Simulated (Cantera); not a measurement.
A perfectly stirred reactor is fed with C2H4 : O2 : N2 = 1 : 2 : 7.52 (molar parts), equivalence ratio 1.5, at 1.00 atm; it is adiabatic with a 673 K inlet, and is followed from long to short residence time, starting on the burning branch (τ in s: 0.1, 0.049, 0.024, 0.011, 0.0055, 0.0027, 0.0013, 0.00062, 0.0003, 0.00014, 6.9e-05).

Computed with Cantera and GRI-Mech 3.0 (53 species, 325 reactions). GRI-Mech 3.0 was tuned for natural gas; its chemistry of ethylene as a main component is partial and can be far from experiment.

### Question
What does this change do: O2 2 to 1.3 parts?

### Answer
| quantity | before | after |
|---|---|---|
| blow-out, bracketed by the residence times tried | burning at 69.0 µs, the shortest tried | burning at 0.140 ms, out at 69.0 µs |
| x(C2H4) at τ = 0.100 s | 7.88e-7 | 0.000173 |
| x(O2) at τ = 0.100 s | 0.000165 | 0.000483 |
| x(NO) at τ = 0.100 s | 0.000532 | 3.13e-6 |
| x(HCN) at τ = 0.100 s | 2.21e-6 | 4.24e-5 |
| x(H2O2) at τ = 0.100 s | 9.90e-9 | 2.34e-9 |
| x(C2H4) at τ = 2.70 ms | 1.62e-5 | 0.00134 |
| x(O2) at τ = 2.70 ms | 0.000892 | 0.00430 |
| x(NO) at τ = 2.70 ms | 0.000639 | 3.85e-6 |
| x(HCN) at τ = 2.70 ms | 2.34e-5 | 6.71e-5 |
| x(H2O2) at τ = 2.70 ms | 2.70e-8 | 4.54e-8 |

### Question
What does this change do: C2H4 1 to 0.71 parts?

### Answer
```json
[
 {"quantity": "blow-out, bracketed by the residence times tried", "before": "burning at 69.0 µs, the shortest tried", "after": "burning at 69.0 µs, the shortest tried"},
 {"quantity": "x(C2H4) at τ = 0.100 s", "before": "7.88e-7", "after": "4.02e-7"},
 {"quantity": "x(O2) at τ = 0.100 s", "before": "0.000165", "after": "0.00948"},
 {"quantity": "x(NO) at τ = 0.100 s", "before": "0.000532", "after": "0.00447"},
 {"quantity": "x(HCN) at τ = 0.100 s", "before": "2.21e-6", "after": "2.02e-7"},
 {"quantity": "x(H2O2) at τ = 0.100 s", "before": "9.90e-9", "after": "8.85e-8"},
 {"quantity": "x(C2H4) at τ = 2.70 ms", "before": "1.62e-5", "after": "1.04e-5"},
 {"quantity": "x(O2) at τ = 2.70 ms", "before": "0.000892", "after": "0.0153"},
 {"quantity": "x(NO) at τ = 2.70 ms", "before": "0.000639", "after": "0.00138"},
 {"quantity": "x(HCN) at τ = 2.70 ms", "before": "2.34e-5", "after": "1.22e-6"},
 {"quantity": "x(H2O2) at τ = 2.70 ms", "before": "2.70e-8", "after": "9.22e-8"}
]
```

### Question
What does this change do: N2 7.52 to 5.8 parts?

### Answer
```tsv
quantity	before	after
blow-out, bracketed by the residence times tried	burning at 69.0 µs, the shortest tried	burning at 69.0 µs, the shortest tried
x(C2H4) at τ = 0.100 s	7.88e-7	3.26e-7
x(O2) at τ = 0.100 s	0.000165	0.000693
x(NO) at τ = 0.100 s	0.000532	0.00135
x(HCN) at τ = 0.100 s	2.21e-6	6.87e-7
x(H2O2) at τ = 0.100 s	9.90e-9	3.30e-8
x(C2H4) at τ = 2.70 ms	1.62e-5	9.80e-6
x(O2) at τ = 2.70 ms	0.000892	0.00137
x(NO) at τ = 2.70 ms	0.000639	0.00111
x(HCN) at τ = 2.70 ms	2.34e-5	1.22e-5
x(H2O2) at τ = 2.70 ms	2.70e-8	4.39e-8
```
